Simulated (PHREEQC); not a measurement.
Part of a PHREEQC output (ion-association model, wateq4f.dat) (species under 1e-09 mol/kgw left out):

```
Initial solution 1.

-----------------------------Solution composition------------------------------

	Elements           Molality       Moles

	Ag                4.000e-02   4.000e-02
	N(5)              6.600e-05   6.600e-05
	Na                6.600e-05   6.600e-05
	S(6)              2.000e-02   2.000e-02

----------------------------Description of solution----------------------------

                                       pH  =   6.858      Charge balance
                                       pe  =   4.000
                        Activity of water  =   0.999
                 Ionic strength (mol/kgw)  =   5.071e-02
                       Mass of water (kg)  =   1.000e+00
                 Total alkalinity (eq/kg)  =  -2.720e-17
                       Temperature (°C)  =  20.00
                  Electrical balance (eq)  =   1.822e-12
 Percent error, 100*(Cat-|An|)/(Cat+|An|)  =   0.00
                               Iterations  =   4
                                  Total H  = 1.110124e+02
                                  Total O  = 5.558641e+01

----------------------------Distribution of species----------------------------

                                               Log       Log       Log    mole V
   Species          Molality    Activity  Molality  Activity     Gamma  cm³/mol

   H+              1.624e-07   1.387e-07    -6.790    -6.858    -0.068      0.00
   OH-             6.024e-08   4.891e-08    -7.220    -7.311    -0.091     (0)
   H2O             5.551e+01   9.991e-01     1.744    -0.000     0.000     18.05
Ag            4.000e-02
   Ag+             3.532e-02   2.903e-02    -1.452    -1.537    -0.085     (0)
   AgSO4-          4.676e-03   3.843e-03    -2.330    -2.415    -0.085     (0)
   AgNO3           7.743e-07   7.834e-07    -6.111    -6.106     0.005     (0)
   AgOH            2.067e-07   2.091e-07    -6.685    -6.680     0.005     (0)
N(5)          6.600e-05
   NO3-            6.523e-05   5.262e-05    -4.186    -4.279    -0.093     (0)
   AgNO3           7.743e-07   7.834e-07    -6.111    -6.106     0.005     (0)
Na            6.600e-05
   Na+             6.382e-05   5.258e-05    -4.195    -4.279    -0.084     (0)
   NaSO4-          2.181e-06   1.808e-06    -5.661    -5.743    -0.081     (0)
S(6)          2.000e-02
   SO4-2           1.532e-02   7.088e-03    -1.815    -2.150    -0.335     (0)
   AgSO4-          4.676e-03   3.843e-03    -2.330    -2.415    -0.085     (0)
   NaSO4-          2.181e-06   1.808e-06    -5.661    -5.743    -0.081     (0)
   HSO4-           1.046e-07   8.588e-08    -6.981    -7.066    -0.085     (0)

------------------------------Saturation indices-------------------------------

  Phase               SI** log IAP   log K(293 K,   1 atm)

  Ag2O             -2.07     10.64   12.71  Ag2O
  AgMetal           8.29     -5.54  -13.83  Ag
  H2(g)           -21.72    -24.84   -3.13  H2
  H2O(g)           -1.64     -0.00    1.64  H2O
  Mirabilite       -9.36    -10.71   -1.35  Na2SO4:10H2O
  O2(g)           -41.48    -44.33   -2.85  O2
  Thenardite      -10.54    -10.71   -0.17  Na2SO4

**For a gas, SI = log10(fugacity). Fugacity = pressure * phi / 1 atm.
  For ideal gases, phi = 1.
```

### Question
What share of the Na does its main species hold, and what mean charge does dissolved Na carry?

### Answer
Na+ holds 97 % of the Na; over all its species the charge per Na is 0.93.

This is a speciation only: nothing precipitates in the calculation. Rows of some solids may be left out of the saturation table. The pe isn't typed and stays at its default of 4, so the indices of metals, sulfur and redox gases mean little.
